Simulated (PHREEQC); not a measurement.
Part of a PHREEQC output (ion-association model, wateq4f.dat) (species under 1e-09 mol/kgw left out):

```
Initial solution 1.

-----------------------------Solution composition------------------------------

	Elements           Molality       Moles

	F                 7.900e-02   7.900e-02
	N(-3)             1.500e-02   1.500e-02
	Si                2.600e-07   2.600e-07

----------------------------Description of solution----------------------------

                                       pH  =   2.619      Charge balance
                                       pe  =   4.000
                        Activity of water  =   0.999
                 Ionic strength (mol/kgw)  =   1.769e-02
                       Mass of water (kg)  =   1.000e+00
                 Total alkalinity (eq/kg)  =  -6.400e-02
                       Temperature (°C)  =  25.00
                  Electrical balance (eq)  =  -1.196e-19
 Percent error, 100*(Cat-|An|)/(Cat+|An|)  =  -0.00
                               Iterations  =  16
                                  Total H  = 1.111364e+02
                                  Total O  = 5.550622e+01

----------------------------Distribution of species----------------------------

                                               Log       Log       Log    mole V
   Species          Molality    Activity  Molality  Activity     Gamma  cm³/mol

   H+              2.692e-03   2.407e-03    -2.570    -2.619    -0.049      0.00
   H2O             5.551e+01   9.985e-01     1.744    -0.001     0.000     18.07
F             7.900e-02
   HF              4.702e-02   4.721e-02    -1.328    -1.326     0.002     (0)
   F-              1.498e-02   1.308e-02    -1.825    -1.883    -0.059     (0)
   H2F2            5.786e-03   5.809e-03    -2.238    -2.236     0.002     (0)
   HF2-            2.713e-03   2.370e-03    -2.566    -2.625    -0.059     (0)
   SiF6-2          2.600e-07   1.557e-07    -6.585    -6.808    -0.223     (0)
N(-3)         1.500e-02
   NH4+            1.500e-02   1.315e-02    -1.824    -1.881    -0.057     (0)
   NH3             3.114e-09   3.114e-09    -8.507    -8.507     0.000     (0)
Si            2.600e-07
   SiF6-2          2.600e-07   1.557e-07    -6.585    -6.808    -0.223     (0)

------------------------------Saturation indices-------------------------------

  Phase               SI** log IAP   log K(298 K,   1 atm)

  Chalcedony      -11.66    -15.21   -3.55  SiO2
  Cristobalite    -11.63    -15.21   -3.59  SiO2
  H2(g)           -13.24    -16.39   -3.15  H2
  H2O(g)           -1.51     -0.00    1.51  H2O
  NH3(g)          -10.28     -8.51    1.77  NH3
  O2(g)           -56.71    -59.61   -2.89  O2
  Quartz          -11.23    -15.21   -3.98  SiO2
  Silicagel       -12.20    -15.21   -3.02  SiO2
  SiO2(a)         -12.50    -15.21   -2.71  SiO2

**For a gas, SI = log10(fugacity). Fugacity = pressure * phi / 1 atm.
  For ideal gases, phi = 1.
```

What share of the F does its main species hold, and what mean charge does dissolved F carry?

HF holds 60 % of the F; over all its species the charge per F is -0.22.

This is a speciation only: nothing precipitates in the calculation. wateq4f.dat counts part of the HF as a dimer, H2F2, which phreeqc.dat doesn't know; its constant is uncertain. SiF6-2 is the database's only silicon fluoride. Rows of some solids may be left out of the saturation table. The pe isn't typed and stays at its default of 4, so the indices of metals, sulfur and redox gases mean little.
